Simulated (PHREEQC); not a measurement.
Synthetic water in mg/L, 95 °C, pH 2.23, pe 8.6:

| constituent | mg/L |
|---|---|
| Na | 937 |
| K | 538 |
| Ca | 111 |
| Mg | 180 |
| Cl | 176 |
| S(6) as SO4 | 3880 |
| Ba | 2.75 |
| Sr | 163 |

Valence states are taken as typed.

Computed with PHREEQC (ion-association model, phreeqc.dat).

Each row changes one thing in this solution. Precipitation was switched off in this run.

```json
[
 {"case": "as made", "ionic strength (mol/kgw)": "0.0797", "HSO4- (mol/kgw)": "0.0202", "SO4-2 (mol/kgw)": "0.0121", "NaSO4- (mol/kgw)": "0.00120", "CaSO4 (mol/kgw)": "0.000766", "CaHSO4+ (mol/kgw)": "0.000164", "SI of Gypsum (CaSO4:2H2O)": "-0.72", "SI of Celestite (SrSO4)": "+1.38"},
 {"case": "Ba from 2.75 to 1.38 mg/L", "ionic strength (mol/kgw)": "0.0797", "HSO4- (mol/kgw)": "0.0202", "SO4-2 (mol/kgw)": "0.0121", "NaSO4- (mol/kgw)": "0.00120", "CaSO4 (mol/kgw)": "0.000766", "CaHSO4+ (mol/kgw)": "0.000164", "SI of Gypsum (CaSO4:2H2O)": "-0.72", "SI of Celestite (SrSO4)": "+1.38"},
 {"case": "temperature from 95 to 65 °C at the same typed pH", "ionic strength (mol/kgw)": "0.0885", "HSO4- (mol/kgw)": "0.0132", "SO4-2 (mol/kgw)": "0.0184", "NaSO4- (mol/kgw)": "0.00163", "CaSO4 (mol/kgw)": "0.000972", "CaHSO4+ (mol/kgw)": "0.000103", "SI of Gypsum (CaSO4:2H2O)": "-0.70", "SI of Celestite (SrSO4)": "+1.34"}
]
```

Some of these states are supersaturated (in Barite, Celestite, for instance). Constants without temperature data keep their 25 °C values here.
